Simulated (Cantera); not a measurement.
Input (Python, Cantera) and output of one run.

```python
import numpy as np
import cantera as ct

gas_names = """
    Fe FeO Fe(OH)2 H HO2 H2 H2O H2O2 H2S H2SO4 O OH O2 O3 S SH SO SO2 SO3 S2 S2O S8
""".split()
cond_names = """
    Fe(a) Fe(c) Fe(d) Fe(L) FeO(s) FeO(L) Fe(OH)2(s) Fe(OH)3(s) FeS(a) FeS(b) FeS(c) FeS(L) FeSO4(s)
    FeS2(s) Fe2O3(s) Fe2S3O12(s) Fe3O4(s) H2O(s) H2O(L) H2SO4(L) S(cr1) S(cr2) S(L)
""".split()


def load(file, names, dense=False):
    # The tables refer to 1 bar. Condensed volumes are neglected.
    table = {s.name: s for s in ct.Species.list_from_file(file)}
    out = []
    for n in names:
        d = dict(table[n].input_data)
        d["thermo"] = dict(d["thermo"], **{"reference-pressure": 1e5})
        if dense:
            d["equation-of-state"] = {"model": "constant-volume", "density": "1e6 g/cm^3"}
        out.append(ct.Species.from_dict(d))
    return out


gas = ct.Solution(thermo="ideal-gas", species=load("nasa_gas.yaml", gas_names))
cond = {s.name: ct.Solution(thermo="fixed-stoichiometry", species=[s], name=s.name)
        for s in load("nasa_condensed.yaml", cond_names, dense=True)}
atoms = {
    'FeS2': {'Fe': 1, 'S': 2},
    'H2S': {'H': 2, 'S': 1},
    'H2O': {'H': 2, 'O': 1},
}
top_T = {'FeSO4(s)': 950, 'FeS2(s)': 1010, 'Fe2O3(s)': 1830, 'Fe2S3O12(s)': 1100, 'Fe3O4(s)': 1870}  # K; cautious upper limits of use, not melting points


def equilibrate(T, P, feed):
    n = {}
    for name, mol in feed.items():
        for a, k in atoms[name].items():
            n[a] = n.get(a, 0.0) + k * mol
    gas.TPX = T, P, n
    mass = sum(n.values()) * gas.mean_molecular_weight
    gas.equilibrate("TP")
    valid = [c for c in cond.values() if c.min_temp <= T <= top_T.get(c.name, c.max_temp)]
    mix = ct.Mixture([(gas, mass / gas.mean_molecular_weight)] + [(c, 0.0) for c in valid])
    mix.T, mix.P = T, P
    mix.equilibrate("TP", solver="gibbs", rtol=1e-10, max_steps=50000)
    return mix


results = []
P = 32000  # Pa
for T in [725, 825, 925, 1025, 1125, 1225, 1325, 1425, 1525, 1625]:
    for m in [0.65, 0.83, 1, 1.3, 1.7, 2.1, 2.7, 3.4, 4.3, 5.5, 6.9]:
        feed = {'FeS2': 1, 'H2S': 0.28, 'H2O': m}  # mol
        mix = equilibrate(T, P, feed)
        results.append((T, P, feed, dict(zip(mix.species_names, mix.species_moles))))

for T, P, feed, n in results:
    print(f"{T:7g} {feed['H2O']:10.4g}  " + (" + ".join(c for c in cond_names if n.get(c, 0) > 1e-12) or "gas only"))
```

It prints:

```
    725       0.65  FeS2(s)
    725       0.83  FeS2(s)
    725          1  FeS2(s)
    725        1.3  FeS2(s)
    725        1.7  FeS2(s)
    725        2.1  FeS2(s)
    725        2.7  FeS2(s)
    725        3.4  FeS2(s)
    725        4.3  FeS2(s)
    725        5.5  FeS2(s)
    725        6.9  FeS2(s)
    825       0.65  FeS2(s)
    825       0.83  FeS2(s)
    825          1  FeS2(s)
    825        1.3  FeS2(s)
    825        1.7  FeS2(s)
    825        2.1  FeS2(s)
    825        2.7  FeS(c) + FeS2(s)
    825        3.4  FeS(c) + FeS2(s)
    825        4.3  FeS(c) + FeS2(s)
    825        5.5  FeS(c) + FeS2(s)
    825        6.9  FeS(c) + FeS2(s)
    925       0.65  FeS(c) + FeS2(s)
    925       0.83  FeS(c) + FeS2(s)
    925          1  FeS(c) + FeS2(s)
    925        1.3  FeS(c) + FeS2(s)
    925        1.7  FeS(c) + FeS2(s)
    925        2.1  FeS(c) + FeS2(s)
    925        2.7  FeS(c)
    925        3.4  FeS(c)
    925        4.3  FeS(c)
    925        5.5  FeS(c)
    925        6.9  FeS(c)
   1025       0.65  FeS(c)
   1025       0.83  FeS(c)
   1025          1  FeS(c)
   1025        1.3  FeS(c)
   1025        1.7  FeS(c)
   1025        2.1  FeS(c)
   1025        2.7  FeS(c)
   1025        3.4  FeS(c)
   1025        4.3  FeS(c)
   1025        5.5  FeS(c)
   1025        6.9  FeS(c)
   1125       0.65  FeS(c)
   1125       0.83  FeS(c)
   1125          1  FeS(c)
   1125        1.3  FeS(c)
   1125        1.7  FeS(c)
   1125        2.1  FeS(c)
   1125        2.7  FeS(c)
   1125        3.4  FeS(c)
   1125        4.3  FeS(c)
   1125        5.5  FeS(c)
   1125        6.9  FeS(c)
   1225       0.65  FeS(c)
   1225       0.83  FeS(c)
   1225          1  FeS(c)
   1225        1.3  FeS(c)
   1225        1.7  FeS(c)
   1225        2.1  FeS(c)
   1225        2.7  FeS(c)
   1225        3.4  FeS(c)
   1225        4.3  FeS(c)
   1225        5.5  FeS(c)
   1225        6.9  FeS(c)
   1325       0.65  FeS(c)
   1325       0.83  FeS(c)
   1325          1  FeS(c)
   1325        1.3  FeS(c)
   1325        1.7  FeS(c)
   1325        2.1  FeS(c)
   1325        2.7  FeS(c)
   1325        3.4  FeS(c)
   1325        4.3  FeS(c)
   1325        5.5  FeS(c)
   1325        6.9  FeS(c)
   1425       0.65  FeS(c)
   1425       0.83  FeS(c)
   1425          1  FeS(c)
   1425        1.3  FeS(c)
   1425        1.7  FeS(c)
   1425        2.1  FeS(c)
   1425        2.7  FeS(c)
   1425        3.4  FeS(c)
   1425        4.3  FeS(c)
   1425        5.5  FeS(c)
   1425        6.9  FeS(c)
   1525       0.65  FeS(L)
   1525       0.83  FeS(L)
   1525          1  FeS(L)
   1525        1.3  FeS(L)
   1525        1.7  FeS(L)
   1525        2.1  FeS(L)
   1525        2.7  FeS(L)
   1525        3.4  FeS(L)
   1525        4.3  FeS(L)
   1525        5.5  FeS(L)
   1525        6.9  FeS(L)
   1625       0.65  FeS(L)
   1625       0.83  FeS(L)
   1625          1  FeS(L)
   1625        1.3  FeS(L)
   1625        1.7  FeS(L)
   1625        2.1  FeS(L)
   1625        2.7  FeS(L)
   1625        3.4  FeS(L)
   1625        4.3  FeS(L)
   1625        5.5  FeS(L)
   1625        6.9  FeO(s) + FeS(L)
```

Equilibrium computed with Cantera from the NASA thermochemical tables; the gas is ideal and each condensed phase is pure. Metal and sulfide melt together well below either melting point, which pure phases cannot show. Mutual solubility and eutectic melting of coexisting phases are not modelled. The tables' stoichiometric FeO is somewhat more stable than real wüstite, so its field is too wide. FeO, FeS: taken at fixed stoichiometry.
